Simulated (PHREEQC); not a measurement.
Part of a PHREEQC output (ion-association model, phreeqc.dat) (species under 1e-09 mol/kgw left out):

```
Initial solution 1.

-----------------------------Solution composition------------------------------

	Elements           Molality       Moles

	Br                2.000e-02   2.000e-02
	Cl                1.100e-02   1.100e-02
	Li                1.100e-02   1.100e-02
	Na                2.260e-02   2.260e-02
	S(6)              1.300e-03   1.300e-03

----------------------------Description of solution----------------------------

                                       pH  =   7.002      Charge balance
                                       pe  =   4.000
    Specific Conductance (µS/cm,  25°C)  = 3611
                        Density (g/cm³)  =   0.99908
                               Volume (L)  =   1.00364
                        Activity of water  =   0.999
                 Ionic strength (mol/kgw)  =   3.470e-02
                       Mass of water (kg)  =   1.000e+00
                 Total alkalinity (eq/kg)  =   1.533e-18
                       Temperature (°C)  =  25.00
                  Electrical balance (eq)  =  -7.932e-16
 Percent error, 100*(Cat-|An|)/(Cat+|An|)  =  -0.00
                               Iterations  =   4
                                  Total H  = 1.110124e+02
                                  Total O  = 5.551142e+01

----------------------------Distribution of species----------------------------

                                               Log       Log       Log    mole V
   Species          Molality    Activity  Molality  Activity     Gamma  cm³/mol

   OH-             1.216e-07   1.016e-07    -6.915    -6.993    -0.078     -3.92
   H+              1.146e-07   9.952e-08    -6.941    -7.002    -0.061      0.00
   H2O             5.551e+01   9.989e-01     1.744    -0.000     0.000     18.07
Br            2.000e-02
   Br-             2.000e-02   1.662e-02    -1.699    -1.779    -0.080     24.70
Cl            1.100e-02
   Cl-             1.100e-02   9.210e-03    -1.959    -2.036    -0.077     18.22
Li            1.100e-02
   Li+             1.097e-02   9.348e-03    -1.960    -2.029    -0.069     -1.26
   LiSO4-          2.957e-05   2.501e-05    -4.529    -4.602    -0.073     (0)
Na            2.260e-02
   Na+             2.253e-02   1.904e-02    -1.647    -1.720    -0.073     -1.26
   NaSO4-          6.892e-05   5.847e-05    -4.162    -4.233    -0.071     15.10
S(6)          1.300e-03
   SO4-2           1.202e-03   6.128e-04    -2.920    -3.213    -0.292     15.10
   NaSO4-          6.892e-05   5.847e-05    -4.162    -4.233    -0.071     15.10
   LiSO4-          2.957e-05   2.501e-05    -4.529    -4.602    -0.073     (0)
   HSO4-           7.044e-09   5.930e-09    -8.152    -8.227    -0.075     40.42

------------------------------Saturation indices-------------------------------

  Phase               SI** log IAP   log K(298 K,   1 atm)

  H2(g)           -22.05    -25.15   -3.10  H2
  H2O(g)           -1.50     -0.00    1.50  H2O
  Halite           -5.33     -3.76    1.57  NaCl
  O2(g)           -39.18    -42.07   -2.89  O2

**For a gas, SI = log10(fugacity). Fugacity = pressure * phi / 1 atm.
  For ideal gases, phi = 1.
```

**Question.** What share of the S does its main species hold, and what mean charge does dissolved S carry?

**Answer.** SO4-2 holds 92 % of the S; over all its species the charge per S is -1.92.

This is a speciation only: nothing precipitates in the calculation. Species that the database lacks are ignored. Rows of some solids may be left out of the saturation table. The pe isn't typed and stays at its default of 4, so the indices of metals, sulfur and redox gases mean little.
